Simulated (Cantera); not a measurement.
Source: NASA polynomial tables (part measured, part estimated), evaluated in Cantera. Values are per mole of reaction as written; species without (g) are pure solids or liquids, kept so even where they would boil at 1 bar.

2 NH₄Cl + Ca(g) ⇌ 2 NH₃(g) + CaCl₂ + H₂(g)

| T (K) | ΔH° (kJ) | ΔS° (J/K) | ΔG° (kJ) | log10 K |
|---|---|---|---|---|
| 523 | ? | ? | ? | ? |
| 548 | -451.7 | 240.2 | -583.3 | 55.60 |
| 573 | ? | ? | ? | ? |
| 598 | -452.8 | 238.3 | -595.3 | 52.00 |
| 623 | -453.5 | 237.2 | -601.2 | 50.41 |
| 648 | -454.3 | 235.9 | -607.1 | 48.94 |
| 673 | -455.1 | 234.6 | -613.0 | 47.58 |
| 698 | ? | ? | ? | ? |
| 723 | -457.2 | 231.7 | -624.7 | 45.13 |
| 748 | -458.3 | 230.1 | -630.5 | 44.03 |
| 773 | ? | ? | ? | ? |

Problem. Fill in the missing entries.

Solution. 
- 523, ΔH° (kJ): -451.3
- 523, ΔS° (J/K): 241.0
- 523, ΔG° (kJ): -577.3
- 523, log10 K: 57.66
- 573, ΔH° (kJ): -452.2
- 573, ΔS° (J/K): 239.3
- 573, ΔG° (kJ): -589.3
- 573, log10 K: 53.72
- 698, ΔH° (kJ): -456.1
- 698, ΔS° (J/K): 233.2
- 698, ΔG° (kJ): -618.9
- 698, log10 K: 46.31
- 773, ΔH° (kJ): -459.6
- 773, ΔS° (J/K): 228.5
- 773, ΔG° (kJ): -636.2
- 773, log10 K: 42.99
